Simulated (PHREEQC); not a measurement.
PHREEQC input (ion-association model, wateq4f.dat):

```
SOLUTION 1
  temp 25
  units mol/kgw
  pH 7 charge
  F 0.0692
  N(-3) 0.0016
END
```

Output (species under 1e-08 mol/kgw left out):

```
Initial solution 1.

-----------------------------Solution composition------------------------------

	Elements           Molality       Moles

	F                 6.920e-02   6.920e-02
	N(-3)             1.600e-03   1.600e-03

----------------------------Description of solution----------------------------

                                       pH  =   2.258      Charge balance
                                       pe  =   4.000
                        Activity of water  =   0.999
                 Ionic strength (mol/kgw)  =   7.592e-03
                       Mass of water (kg)  =   1.000e+00
                 Total alkalinity (eq/kg)  =  -6.760e-02
                       Temperature (°C)  =  25.00
                  Electrical balance (eq)  =  -2.149e-12
 Percent error, 100*(Cat-|An|)/(Cat+|An|)  =  -0.00
                               Iterations  =   8
                                  Total H  = 1.110864e+02
                                  Total O  = 5.550622e+01

----------------------------Distribution of species----------------------------

                                               Log       Log       Log    mole V
   Species          Molality    Activity  Molality  Activity     Gamma  cm³/mol

   H+              5.992e-03   5.524e-03    -2.222    -2.258    -0.035      0.00
   H2O             5.551e+01   9.988e-01     1.744    -0.001     0.000     18.07
F             6.920e-02
   HF              4.826e-02   4.834e-02    -1.316    -1.316     0.001     (0)
   F-              6.404e-03   5.835e-03    -2.194    -2.234    -0.040     (0)
   H2F2            6.080e-03   6.091e-03    -2.216    -2.215     0.001     (0)
   HF2-            1.188e-03   1.082e-03    -2.925    -2.966    -0.040     (0)
N(-3)         1.600e-03
   NH4+            1.600e-03   1.460e-03    -2.796    -2.836    -0.040     (0)

------------------------------Saturation indices-------------------------------

  Phase               SI** log IAP   log K(298 K,   1 atm)

  H2(g)           -12.52    -15.67   -3.15  H2
  H2O(g)           -1.51     -0.00    1.51  H2O
  NH3(g)          -11.59     -9.82    1.77  NH3
  O2(g)           -58.16    -61.05   -2.89  O2

**For a gas, SI = log10(fugacity). Fugacity = pressure * phi / 1 atm.
  For ideal gases, phi = 1.
```

Precipitation was switched off in this run. Complexes and solids missing from the database can't appear. wateq4f.dat counts part of the HF as a dimer, H2F2, which phreeqc.dat doesn't know; its constant is uncertain. Rows of some solids may be left out of the saturation table. The pe isn't typed and stays at its default of 4, so the indices of metals, sulfur and redox gases mean little.
